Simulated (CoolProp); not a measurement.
The fluid at 441 K and 0.0466 MPa is compressed adiabatically to 0.0957 MPa with isentropic efficiency 1. The same conditions are run with several fluids, on thermodynamics alone (safety and materials aside).

Model: reference Helmholtz-energy equation of state of each fluid (octamethylcyclotetrasiloxane (D4): Thol 2015; isopentane: Lemmon 2006; the fluoroketone C6F12O (FK-5-1-12): McLinden 2015; R115: Lemmon 2016; chloromethane (R40): Thol 2014), in CoolProp.

| fluid | work (kJ/kg) | final temperature (K) | final density (kg/m³) |
|---|---|---|---|
| octamethylcyclotetrasiloxane (D4) | 8.49 | (withheld) | 8.24 |
| isopentane | 37.0 | (withheld) | 1.83 |
| the fluoroketone C6F12O (FK-5-1-12) | 8.33 | (withheld) | 8.23 |
| R115 | 17.4 | 460.9 | 3.87 |
| chloromethane (R40) | 55.2 | 493.9 | (withheld) |

**Question.** Fill in the missing entries.

**Answer.** 
- octamethylcyclotetrasiloxane (D4), final temperature (K): 447.2
- isopentane, final temperature (K): 457.2
- the fluoroketone C6F12O (FK-5-1-12), final temperature (K): 449.6
- chloromethane (R40), final density (kg/m³): 1.18
